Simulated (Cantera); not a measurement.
An adiabatic, constant-volume homogeneous reactor starts with C2H4 : O2 : N2 : CO2 = 1 : 2 : 7.52 : 0.45 (molar parts), at 1525 K and 0.460 bar.

Computed with Cantera and GRI-Mech 3.0 (53 species, 325 reactions). GRI-Mech 3.0 was tuned for natural gas; its chemistry of ethylene as a main component is partial and can be far from experiment.

x: mole fraction; the columns are a selection and need not sum to one.

```
t (s)     T (K)  P (bar)  x C2H4     x O2   x CO2       x HCO    x H2O2    x CH2O      x H2
--------  -----  -------  ------  -------  ------  ----------  --------  --------  --------
2.00e-6    1525    0.460  0.0912    0.182  0.0410    3.38e-10    <1e-12   1.24e-9   1.90e-6
4.11e-6    1525    0.460  0.0912    0.182  0.0410    9.51e-10    <1e-12   5.62e-9   3.91e-6
8.46e-6    1525    0.460  0.0911    0.182  0.0410  (withheld)    <1e-12   3.69e-8   8.11e-6
1.74e-5    1525    0.460  0.0911    0.182  0.0410  (withheld)  1.06e-10   5.88e-7   1.80e-5
3.58e-5    1526    0.461  0.0903    0.182  0.0410  (withheld)   2.74e-6  0.000115  0.000309
7.37e-5    2941     1.01  <1e-12  0.00868  0.0509     3.09e-7   1.46e-7   2.29e-9    0.0386
0.000152   2938     1.01  <1e-12  0.00848  0.0507     3.08e-7   1.43e-7   2.30e-9    0.0388
0.000312   2934     1.01  <1e-12  0.00813  0.0504     3.07e-7   1.39e-7   2.32e-9    0.0392
0.000641   2930     1.01  <1e-12  0.00768  0.0500     3.07e-7   1.34e-7   2.35e-9    0.0396
0.00132    2926     1.00  <1e-12  0.00738  0.0498     3.06e-7   1.31e-7   2.37e-9    0.0399
0.00271    2926     1.00  <1e-12  0.00732  0.0497     3.06e-7   1.30e-7   2.38e-9    0.0400
0.00558    2926     1.00  <1e-12  0.00731  0.0497     3.06e-7   1.30e-7   2.38e-9    0.0400
0.0115     2926     1.00  <1e-12  0.00731  0.0497     3.06e-7   1.30e-7   2.38e-9    0.0400
0.0236     2926     1.00  <1e-12  0.00731  0.0497     3.06e-7   1.30e-7   2.38e-9    0.0400
0.0486     2926     1.00  <1e-12  0.00731  0.0497     3.06e-7   1.30e-7   2.38e-9    0.0400
0.100      2926     1.00  <1e-12  0.00731  0.0497     3.06e-7   1.30e-7   2.38e-9    0.0400
```

### Question
Fill in the missing entries.

### Answer

- 8.46e-6, x HCO: 4.11e-9
- 1.74e-5, x HCO: 5.25e-8
- 3.58e-5, x HCO: 9.55e-6
